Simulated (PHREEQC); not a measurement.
0.019 g of hydrous ferric oxide (600 m²/g; 0.2 weak and 0.005 strong sites per Fe, Dzombak-Morel constants, diffuse double layer) in 1 kg of water with 0.1 mol/kgw of an inert sodium salt and 1.1e-05 mol/kgw NaAsO2, at 25 °C; the pH is set by adding NaOH or the inert anion's acid. No oxygen is let in. The system is closed to CO2. Precipitation was switched off in this run.

Equilibrium calculation in PHREEQC: ion-association model, wateq4f.dat.

```
pH     As sorbed (%)  surface charge σ (C/m²)  surface potential ψ (mV)
-----  -------------  -----------------------  ------------------------
4               51.7                    0.287                       141
4.67            70.6                    0.224                       128
5.33            80.0                    0.159                       111
6               84.2                    0.102                        89
6.67            86.0                    0.059                        64
7.33            86.6                    0.028                        36
8.67            82.5                   -0.019                       -26
9.33            69.4                   -0.048                       -55
10              39.5                   -0.090                       -83
10.67           11.8                   -0.152                      -109
11.33            2.0                   -0.228                      -129
12               0.2                   -0.306                      -141
```
